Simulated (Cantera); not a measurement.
# Adiabatic ignition

An adiabatic, constant-pressure homogeneous reactor starts with C2H4 : O2 : N2 = 1 : 5.56 : 20.9 (molar parts), at 1175 K and 2.10 bar.

Computed with Cantera and GRI-Mech 3.0 (53 species, 325 reactions). GRI-Mech 3.0 was tuned for natural gas; its chemistry of ethylene as a main component is partial and can be far from experiment.

| t (s) | T (K) | x C2H4 | x O2 | x N2O | x H2 | x H | x C2H |
|---|---|---|---|---|---|---|---|
| 5.00e-6 | 1175 | 0.0364 | 0.202 | <1e-12 | 1.39e-9 | <1e-12 | <1e-12 |
| 1.36e-5 | 1175 | 0.0364 | 0.202 | <1e-12 | 3.77e-9 | <1e-12 | <1e-12 |
| 3.70e-5 | 1175 | 0.0364 | 0.202 | <1e-12 | 1.02e-8 | <1e-12 | <1e-12 |
| 0.000100 | 1175 | 0.0364 | 0.202 | <1e-12 | 2.79e-8 | 1.99e-12 | <1e-12 |
| 0.000273 | 1175 | 0.0364 | 0.202 | <1e-12 | 7.63e-8 | 2.95e-11 | <1e-12 |
| 0.000743 | 1175 | 0.0364 | 0.202 | 1.31e-11 | 3.62e-6 | 5.06e-7 | <1e-12 |
| 0.00202 | 2373 | <1e-12 | 0.0922 | 8.42e-7 | 0.000492 | 0.000215 | <1e-12 |
| 0.00549 | 2371 | <1e-12 | 0.0917 | 8.40e-7 | 0.000489 | 0.000212 | <1e-12 |
| 0.0149 | 2366 | <1e-12 | 0.0904 | 8.40e-7 | 0.000480 | 0.000206 | <1e-12 |
| 0.0406 | 2359 | <1e-12 | 0.0884 | 8.52e-7 | 0.000467 | 0.000196 | <1e-12 |
| 0.110 | 2354 | <1e-12 | 0.0871 | 8.66e-7 | 0.000459 | 0.000189 | <1e-12 |
| 0.300 | 2354 | <1e-12 | 0.0870 | 8.68e-7 | 0.000458 | 0.000189 | <1e-12 |
x: mole fraction; the columns are a selection and need not sum to one.

```
Property                                                             Value
---------------------------------  ---------------------------------------
time of steepest temperature rise                                 0.827 ms
temperature at 0.300 s                                              2354 K
equilibrium temperature                                             2354 K
x(C2H4) at 0.300 s                   <1e-12 (gas-phase equilibrium <1e-12)
x(O2) at 0.300 s                     0.0870 (gas-phase equilibrium 0.0870)
x(N2O) at 0.300 s                  8.68e-7 (gas-phase equilibrium 8.68e-7)
```
